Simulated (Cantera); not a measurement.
What does this Cantera script print?

```python
import numpy as np
import cantera as ct

gas = ct.Solution("gri30.yaml")
gas.TPX = 1825, 101325, {'CH4': 1, 'CO2': 2.6, 'N2': 0.09}
reactor = ct.IdealGasConstPressureReactor(gas, energy="off", clone=False)
net = ct.ReactorNet([reactor])
net.rtol, net.atol = 1e-08, 1e-18
show = ['CH4', 'CO2', 'H2', 'HO2', 'CH2O', 'O2']
times = np.geomspace(4e-05, 1, 15)

steps = ct.SolutionArray(gas, extra=["t"])
rows = []
print(f"{'t/s':>10s}{'T/K':>9s}{'P/Pa':>11s}" + "".join(f"{s:>11s}" for s in show))
for t in times:
    while net.time < t:
        t_next = net.step()
        steps.append(gas.state, t=t_next)
    rows.append([np.interp(t, steps.t, y) for y in (steps.T, steps.P, *steps(*show).X.T)])
    print(f"{t:10.3e}{rows[-1][0]:9.1f}{rows[-1][1]:11.4g}" + "".join(f"{x:11.3e}" for x in rows[-1][2:]))
rate = np.gradient(steps.T, steps.t)
print("integrator steps:", len(steps.t))
if steps.T.max() > steps.T[0] + 200:
    print(f"time of steepest temperature rise: {steps.t[rate.argmax()]:.4e} s")
gas.TPX = 1825, 101325, {'CH4': 1, 'CO2': 2.6, 'N2': 0.09}
gas.equilibrate("TP")
print(f"equilibrium (TP): T = {gas.T:.1f} K  " + "  ".join(f"{s} {gas[s].X[0]:.3e}" for s in show))
```

Output:

```
       t/s      T/K       P/Pa        CH4        CO2         H2        HO2       CH2O         O2
 4.000e-05   1825.0  1.013e+05  2.678e-01  7.036e-01  1.635e-03  4.237e-13  1.297e-05  1.315e-12
 8.245e-05   1825.0  1.013e+05  2.624e-01  7.019e-01  5.371e-03  6.432e-13  5.464e-05  3.811e-12
 1.700e-04   1825.0  1.013e+05  2.457e-01  6.948e-01  1.901e-02  1.209e-12  1.215e-04  1.567e-11
 3.503e-04   1825.0  1.013e+05  2.090e-01  6.716e-01  5.390e-02  2.443e-12  1.261e-04  7.420e-11
 7.221e-04   1825.0  1.013e+05  1.610e-01  6.255e-01  1.004e-01  4.357e-12  8.791e-05  2.490e-10
 1.489e-03   1825.0  1.013e+05  1.109e-01  5.560e-01  1.303e-01  6.753e-12  6.156e-05  6.448e-10
 3.068e-03   1825.0  1.013e+05  6.323e-02  4.563e-01  1.250e-01  9.422e-12  4.688e-05  1.510e-09
 6.325e-03   1825.0  1.013e+05  2.666e-02  3.401e-01  9.277e-02  1.287e-11  3.900e-05  3.674e-09
 1.304e-02   1825.0  1.013e+05  1.088e-02  2.586e-01  8.486e-02  1.569e-11  2.502e-05  6.818e-09
 2.687e-02   1825.0  1.013e+05  8.501e-03  2.098e-01  1.075e-01  9.773e-12  1.230e-05  5.504e-09
 5.539e-02   1825.0  1.013e+05  6.894e-03  1.689e-01  1.357e-01  5.534e-12  5.520e-06  4.186e-09
 1.142e-01   1825.0  1.013e+05  4.500e-03  1.386e-01  1.622e-01  3.483e-12  2.196e-06  3.644e-09
 2.354e-01   1825.0  1.013e+05  1.826e-03  1.217e-01  1.802e-01  2.628e-12  6.629e-07  3.479e-09
 4.851e-01   1825.0  1.013e+05  1.701e-04  1.167e-01  1.862e-01  2.413e-12  9.096e-08  3.389e-09
 1.000e+00   1825.0  1.013e+05  1.192e-07  1.164e-01  1.866e-01  2.514e-12  4.043e-08  3.580e-09
integrator steps: 1958
equilibrium (TP): T = 1825.0 K  CH4 3.669e-09  CO2 1.164e-01  H2 1.866e-01  HO2 2.515e-12  CH2O 4.040e-08  O2 3.581e-09
```

Cantera simulation using GRI-Mech 3.0 (53 species, 325 reactions); the numbers are that mechanism's predictions, not measurements.
